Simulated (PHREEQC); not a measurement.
PHREEQC input (Pitzer model, pitzer.dat):

```
SOLUTION 1
  temp 25
  units mol/kgw
  pH 7 charge
  Cl 1.924
  Na 1.4
  K 0.064
  Mg 0.23
END
```

Output (species under 1e-12 mol/kgw left out):

```
Initial solution 1.

-----------------------------Solution composition------------------------------

	Elements           Molality       Moles

	Cl                1.924e+00   1.924e+00
	K                 6.400e-02   6.400e-02
	Mg                2.300e-01   2.300e-01
	Na                1.400e+00   1.400e+00

----------------------------Description of solution----------------------------

                                       pH  =   6.335      Charge balance
                                       pe  =   4.000
    Specific Conductance (µS/cm,  25°C)  = 121196
                        Density (g/cm³)  =   1.06933
                               Volume (L)  =   1.03662
                        Activity of water  =   0.937
                 Ionic strength (mol/kgw)  =   2.154e+00
                       Mass of water (kg)  =   1.000e+00
                 Total alkalinity (eq/kg)  =   5.704e-17
                       Temperature (°C)  =  25.00
                  Electrical balance (eq)  =  -6.511e-14
 Percent error, 100*(Cat-|An|)/(Cat+|An|)  =  -0.00
                               Iterations  =   9
                         Gamma iterations  =   4
                      Osmotic coefficient  =   1.00180
                         Density of water  =   0.99704
                                  Total H  = 1.110124e+02
                                  Total O  = 5.550622e+01

----------------------------Distribution of species----------------------------

                                                    MacInnes  MacInnes
                                MacInnes       Log       Log       Log    mole V
   Species          Molality    Activity  Molality  Activity     Gamma  cm³/mol

   H+              3.416e-07   4.620e-07    -6.467    -6.335     0.131      0.00
   OH-             5.728e-08   2.052e-08    -7.242    -7.688    -0.446     -0.41
   H2O             5.551e+01   9.368e-01     1.744    -0.028     0.000     18.07
Cl            1.924e+00
   Cl-             1.924e+00   1.101e+00     0.284     0.042    -0.243     19.34
K             6.400e-02
   K+              6.400e-02   4.144e-02    -1.194    -1.383    -0.189     10.41
Mg            2.300e-01
   Mg+2            2.300e-01   9.748e-02    -0.638    -1.011    -0.373    -19.54
   MgOH+           2.843e-07   3.069e-07    -6.546    -6.513     0.033     (0)
Na            1.400e+00
   Na+             1.400e+00   1.139e+00     0.146     0.056    -0.090      0.20

------------------------------Saturation indices-------------------------------

  Phase               SI** log IAP   log K(298 K,   1 atm)

  Bischofite       -5.69     -1.10    4.59  MgCl2:6H2O
  Brucite          -5.51    -16.39  -10.88  Mg(OH)2
  Carnallite       -6.86     -2.44    4.42  KMgCl3:6H2O
  H2O(g)           -1.53     -0.03    1.50  H2O
  Halite           -1.48      0.10    1.58  NaCl
  MgCl2_2H2O      -15.54     -0.98   14.56  MgCl2:2H2O
  MgCl2_4H2O       -8.02     -1.04    6.98  MgCl2:4H2O
  Sylvite          -2.24     -1.34    0.90  KCl

**For a gas, SI = log10(fugacity). Fugacity = pressure * phi / 1 atm.
  For ideal gases, phi = 1.
```

No solid was allowed to form. Species that the database lacks are ignored. Rows of some solids may be left out of the saturation table. The pe isn't typed and stays at its default of 4, so the indices of metals, sulfur and redox gases mean little.
